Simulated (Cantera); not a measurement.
Cantera with NASA thermochemical tables; ideal gases at 1 bar, condensed phases pure. Values are per mole of reaction as written; species without (g) are pure solids or liquids, kept so even where they would boil at 1 bar.

CCl4(g) + 4 FeCl2(g) = C + 2 Fe2Cl6(g)

```csv
T (K),ΔH° (kJ),ΔS° (J/K),ΔG° (kJ),log10 K
500,[?],[?],[?],[?]
600,-637.7,-401.1,-397.0,34.56
700,[?],[?],[?],[?]
800,[?],[?],[?],[?]
900,[?],[?],[?],[?]
1000,-624.6,-384.4,-240.2,12.54
1100,-621.5,-381.5,-201.9,9.59
```

Q: What belongs in the gaps?

A: 
- 500, ΔH° (kJ): -641.1
- 500, ΔS° (J/K): -407.4
- 500, ΔG° (kJ): -437.4
- 500, log10 K: 45.70
- 700, ΔH° (kJ): -634.4
- 700, ΔS° (J/K): -396.1
- 700, ΔG° (kJ): -357.1
- 700, log10 K: 26.65
- 800, ΔH° (kJ): -631.2
- 800, ΔS° (J/K): -391.8
- 800, ΔG° (kJ): -317.8
- 800, log10 K: 20.75
- 900, ΔH° (kJ): -627.9
- 900, ΔS° (J/K): -387.9
- 900, ΔG° (kJ): -278.8
- 900, log10 K: 16.18
